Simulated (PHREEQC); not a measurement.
0.094 mol of Quartz (SiO2) reacts with 1 kg of water holding 0.00013 mol NaCl at 10 °C by the database's rate law, with 59 m² per mol, salt factor 1.2. O2 is buffered at 0.21 atm. CO2 is held at log p = -0.5 (atm). The run lets Halite precipitate or redissolve, and no other solid.

Base run: PHREEQC, ion-association model, phreeqc.dat. Each further column changes one thing. The table gives dissolved Si (mol/kgw).

| time (s) | base | surface area ten times larger | temperature from 10 to 25 °C |
|---|---|---|---|
| 125000 | 2.47e-9 | 2.47e-8 | 1.69e-8 |
| 250000 | 4.94e-9 | 4.94e-8 | 3.38e-8 |
| 375000 | 7.41e-9 | 7.41e-8 | 5.07e-8 |
| 625000 | 1.24e-8 | 1.23e-7 | 8.45e-8 |
| 750000 | 1.48e-8 | 1.48e-7 | 1.01e-7 |
| 875000 | 1.73e-8 | 1.73e-7 | 1.18e-7 |
| 1120000 | 2.22e-8 | 2.22e-7 | 1.52e-7 |
| 1250000 | 2.47e-8 | 2.47e-7 | 1.69e-7 |
| 1380000 | 2.72e-8 | 2.71e-7 | 1.86e-7 |
| 1500000 | 2.96e-8 | 2.96e-7 | 2.03e-7 |
| 1620000 | 3.21e-8 | 3.20e-7 | 2.20e-7 |
| 1880000 | 3.70e-8 | 3.69e-7 | 2.53e-7 |
| 2000000 | 3.95e-8 | 3.94e-7 | 2.70e-7 |

At this temperature some constants are extrapolated from 25 °C, and those without enthalpy data are left unchanged.
